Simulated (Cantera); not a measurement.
## Adiabatic ignition

An adiabatic, constant-pressure homogeneous reactor starts with 10.1 % C2H4, 18.9 % O2, 71.0 % N2, equivalence ratio 1.6, at 975 K and 2.47 atm.

Computed with Cantera and GRI-Mech 3.0 (53 species, 325 reactions). GRI-Mech 3.0 was tuned for natural gas; its chemistry of ethylene as a main component is partial and can be far from experiment. Below about 1000 K GRI-Mech 3.0 lacks low-temperature oxidation paths.

| t (s) | T (K) | x C2H4 | x O2 | x N2O | x CH2 | x HCN | x OH | x C2H6 |
|---|---|---|---|---|---|---|---|---|
| 1.00e-6 | 975 | 0.101 | 0.189 | <1e-12 | <1e-12 | <1e-12 | <1e-12 | <1e-12 |
| 2.70e-6 | 975 | 0.101 | 0.189 | <1e-12 | <1e-12 | <1e-12 | <1e-12 | <1e-12 |
| 7.30e-6 | 975 | 0.101 | 0.189 | <1e-12 | <1e-12 | <1e-12 | <1e-12 | <1e-12 |
| 1.97e-5 | 975 | 0.101 | 0.189 | <1e-12 | <1e-12 | <1e-12 | <1e-12 | <1e-12 |
| 5.34e-5 | 975 | 0.101 | 0.189 | <1e-12 | <1e-12 | <1e-12 | <1e-12 | <1e-12 |
| 0.000144 | 975 | 0.101 | 0.189 | <1e-12 | <1e-12 | <1e-12 | <1e-12 | <1e-12 |
| 0.000390 | 975 | 0.101 | 0.189 | <1e-12 | <1e-12 | <1e-12 | <1e-12 | <1e-12 |
| 0.00105 | 975 | 0.101 | 0.189 | <1e-12 | <1e-12 | <1e-12 | <1e-12 | <1e-12 |
| 0.00285 | 975 | 0.101 | 0.189 | <1e-12 | <1e-12 | <1e-12 | <1e-12 | <1e-12 |
| 0.00770 | 975 | 0.101 | 0.189 | <1e-12 | <1e-12 | <1e-12 | <1e-12 | <1e-12 |
| 0.0208 | 975 | 0.101 | 0.189 | <1e-12 | <1e-12 | <1e-12 | <1e-12 | <1e-12 |
| 0.0562 | 975 | 0.101 | 0.189 | <1e-12 | <1e-12 | <1e-12 | <1e-12 | <1e-12 |
| 0.152 | 975 | 0.101 | 0.189 | <1e-12 | <1e-12 | <1e-12 | <1e-12 | <1e-12 |
| 0.411 | 2611 | <1e-12 | 0.000141 | 5.10e-8 | 1.19e-12 | 7.65e-8 | 0.00277 | <1e-12 |
| 1.11 | 2611 | <1e-12 | 0.000141 | 5.10e-8 | 1.19e-12 | 7.65e-8 | 0.00277 | <1e-12 |
| 3.00 | 2611 | <1e-12 | 0.000141 | 5.10e-8 | 1.19e-12 | 7.65e-8 | 0.00277 | <1e-12 |
x: mole fraction; the columns are a selection and need not sum to one.

```yaml
time_of_steepest_temperature_rise: 0.351 s
temperature at 3.00 s: 2611 K
equilibrium_temperature: 2611 K
x(C2H4) at 3.00 s: <1e-12 (gas-phase equilibrium <1e-12)
x(O2) at 3.00 s: 0.000141 (gas-phase equilibrium 0.000141)
x(N2O) at 3.00 s: 5.10e-8 (gas-phase equilibrium 5.10e-8)
```
